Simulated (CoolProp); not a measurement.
A simple Rankine cycle with acetone: condensing at 319.15 K, boiler at 2.54 MPa, turbine inlet 470.1 K, turbine efficiency 0.7, pump efficiency 0.8, no recuperator. Each further row changes one setting.

Model: reference Helmholtz-energy equation of state, Lemmon 2006, in CoolProp. It is a short technical equation, of lower accuracy than the large ones.

```json
[
 {"case": "as stated", "thermal efficiency (%)": "16.8", "net work (kJ/kg)": "110", "heat in (kJ/kg)": "653", "turbine exit temperature (K)": "339.7", "volume ratio over the turbine": "40.5"},
 {"case": "turbine inlet 490.1 K", "thermal efficiency (%)": "17.3", "net work (kJ/kg)": "123", "heat in (kJ/kg)": "712", "turbine exit temperature (K)": "369.2", "volume ratio over the turbine": "37.4"},
 {"case": "condensing temperature 311.15 K", "thermal efficiency (%)": "17.7", "net work (kJ/kg)": "119", "heat in (kJ/kg)": "671", "turbine exit temperature (K)": "332.4", "volume ratio over the turbine": "53.9"},
 {"case": "boiler pressure 1.78 MPa", "thermal efficiency (%)": "16.1", "net work (kJ/kg)": "112", "heat in (kJ/kg)": "696", "turbine exit temperature (K)": "366.3", "volume ratio over the turbine": "24.9"},
 {"case": "turbine efficiency 0.6", "thermal efficiency (%)": "14.3", "net work (kJ/kg)": "93.7", "heat in (kJ/kg)": "653", "turbine exit temperature (K)": "350.4", "volume ratio over the turbine": "41.9"}
]
```
